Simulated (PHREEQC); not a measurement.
0.021 mol of Quartz (SiO2) reacts with 1 kg of water at 25 °C by the database's rate law, with 59 m² per mol, salt factor 1. O2 is buffered at 0.21 atm. The system is closed to CO2. Precipitation was switched off in this run.

All values are PHREEQC results (ion-association model, phreeqc.dat), not measurements.

```csv
time (s),pH,dissolved Si (mol/kgw),SI of Quartz
2.50e7,7.00,6.27e-7,-2.22
5.00e7,6.99,1.25e-6,-1.92
1.00e8,6.99,2.49e-6,-1.62
1.25e8,6.99,3.10e-6,-1.53
1.50e8,6.99,3.71e-6,-1.45
2.00e8,6.98,4.91e-6,-1.33
2.25e8,6.98,5.51e-6,-1.28
2.75e8,6.98,6.69e-6,-1.19
3.00e8,6.98,7.28e-6,-1.16
3.25e8,6.97,7.86e-6,-1.12
3.75e8,6.97,9.02e-6,-1.06
4.00e8,6.97,9.59e-6,-1.04
```
